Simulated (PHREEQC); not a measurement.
## Buffer

Dissolve 0.0023 mol/kgw NaH2PO4 and 0.00094 mol/kgw Na2CO3 at 25 °C. Closed to the air; pH follows from the charge balance.

The numbers come from PHREEQC with the ion-association model, wateq4f.dat.

Each row changes one thing in this solution. Precipitation was switched off in this run.

```csv
case,pH,ionic strength (mol/kgw),H2PO4- (mol/kgw),HPO4-2 (mol/kgw),HCO3- (mol/kgw),CO2 (mol/kgw),SI of Nahcolite (NaHCO3),SI of Natron (Na2CO3:10H2O)
as made,7.06,0.00525,0.00121,0.00108,0.000793,0.000145,-5.00,-9.92
Na2CO3 from 0.00094 to 0.0047 mol/kgw,10.08,0.0157,2.08e-6,0.00225,0.00245,4.03e-7,-4.11,-5.60
NaH2PO4 from 0.0023 to 0.00023 mol/kgw,10.29,0.00281,1.56e-7,0.000226,(withheld),4.75e-8,-5.54,-7.51
Na2CO3 from 0.00094 to 9.4e-05 mol/kgw,6.00,0.00265,0.00214,0.000158,3.02e-5,6.37e-5,-6.62,(withheld)
NaH2PO4 from 0.0023 to 0.0115 mol/kgw,6.21,0.0148,0.0100,0.00144,(withheld),0.000518,(withheld),-10.10
0.00051 mol/kgw HCl added,6.74,0.00486,0.00161,0.000684,0.000680,0.000259,-5.06,-10.30
```

What belongs in the gaps?


- NaH2PO4 from 0.0023 to 0.00023 mol/kgw, HCO3- (mol/kgw): 0.000441
- Na2CO3 from 0.00094 to 9.4e-05 mol/kgw, SI of Natron (Na2CO3:10H2O): -12.82
- NaH2PO4 from 0.0023 to 0.0115 mol/kgw, HCO3- (mol/kgw): 0.000419
- NaH2PO4 from 0.0023 to 0.0115 mol/kgw, SI of Nahcolite (NaHCO3): -4.81

H3PO4, which wateq4f.dat lacks, is added to it with the constant of phreeqc.dat.
